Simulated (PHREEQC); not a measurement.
Part of a PHREEQC output (ion-association model, wateq4f.dat) (species under 1e-09 mol/kgw left out):

```
Initial solution 1.

-----------------------------Solution composition------------------------------

	Elements           Molality       Moles

	Cl                1.100e-04   1.100e-04
	Na                6.400e-05   6.400e-05
	Ni                1.700e-02   1.700e-02
	S(6)              1.700e-02   1.700e-02

----------------------------Description of solution----------------------------

                                       pH  =   4.742      Charge balance
                                       pe  =   4.000
                        Activity of water  =   1.000
                 Ionic strength (mol/kgw)  =   4.357e-02
                       Mass of water (kg)  =   1.000e+00
                 Total alkalinity (eq/kg)  =  -4.600e-05
                       Temperature (°C)  =  60.00
                  Electrical balance (eq)  =  -2.165e-14
 Percent error, 100*(Cat-|An|)/(Cat+|An|)  =  -0.00
                               Iterations  =   8
                                  Total H  = 1.110125e+02
                                  Total O  = 5.557422e+01

----------------------------Distribution of species----------------------------

                                               Log       Log       Log    mole V
   Species          Molality    Activity  Molality  Activity     Gamma  cm³/mol

   H+              2.128e-05   1.811e-05    -4.672    -4.742    -0.070      0.00
   OH-             6.324e-09   5.122e-09    -8.199    -8.291    -0.092     (0)
   H2O             5.551e+01   9.995e-01     1.744    -0.000     0.000     18.32
Cl            1.100e-04
   Cl-             1.087e-04   8.815e-05    -3.964    -4.055    -0.091     (0)
   NiCl+           1.319e-06   1.080e-06    -5.880    -5.967    -0.087     (0)
Na            6.400e-05
   Na+             6.213e-05   5.099e-05    -4.207    -4.293    -0.086     (0)
   NaSO4-          1.872e-06   1.547e-06    -5.728    -5.810    -0.083     (0)
Ni            1.700e-02
   Ni+2            1.088e-02   4.875e-03    -1.963    -2.312    -0.349     (0)
   NiSO4           6.117e-03   6.179e-03    -2.213    -2.209     0.004     (0)
   Ni(SO4)2-2      2.807e-06   1.258e-06    -5.552    -5.900    -0.349     (0)
   NiCl+           1.319e-06   1.080e-06    -5.880    -5.967    -0.087     (0)
   NiOH+           4.105e-07   3.359e-07    -6.387    -6.474    -0.087     (0)
S(6)          1.700e-02
   SO4-2           1.085e-02   4.964e-03    -1.965    -2.304    -0.340     (0)
   NiSO4           6.117e-03   6.179e-03    -2.213    -2.209     0.004     (0)
   HSO4-           2.513e-05   2.059e-05    -4.600    -4.686    -0.087     (0)
   Ni(SO4)2-2      2.807e-06   1.258e-06    -5.552    -5.900    -0.349     (0)
   NaSO4-          1.872e-06   1.547e-06    -5.728    -5.810    -0.083     (0)

------------------------------Saturation indices-------------------------------

  Phase               SI** log IAP   log K(333 K,   1 atm)

  Bunsenite        -3.44      7.17   10.61  NiO
  H2(g)           -17.48    -20.77   -3.29  H2
  H2O(g)           -0.70     -0.00    0.70  H2O
  Halite          -10.00     -8.35    1.65  NaCl
  Mirabilite      -11.24    -10.89    0.35  Na2SO4:10H2O
  Morenosite       -2.48     -4.62   -2.13  NiSO4:7H2O
  Ni(OH)2          -5.97      7.17   13.14  Ni(OH)2
  Ni4(OH)6SO4     -15.10     16.90   32.00  Ni4(OH)6SO4
  O2(g)           -37.67    -40.73   -3.06  O2
  Retgersite       -2.66     -4.62   -1.96  NiSO4:6H2O
  Thenardite      -10.67    -10.89   -0.22  Na2SO4

**For a gas, SI = log10(fugacity). Fugacity = pressure * phi / 1 atm.
  For ideal gases, phi = 1.
```

Q: What share of the Cl does its main species hold, and what mean charge does dissolved Cl carry?

A: Cl- holds 99 % of the Cl; over all its species the charge per Cl is -0.98.

This is a speciation only: nothing precipitates in the calculation. Constants without temperature data keep their 25 °C values here. Rows of some solids may be left out of the saturation table. The pe isn't typed and stays at its default of 4, so the indices of metals, sulfur and redox gases mean little. Solids whose constants lack an enthalpy keep their 25 °C log K in the table.
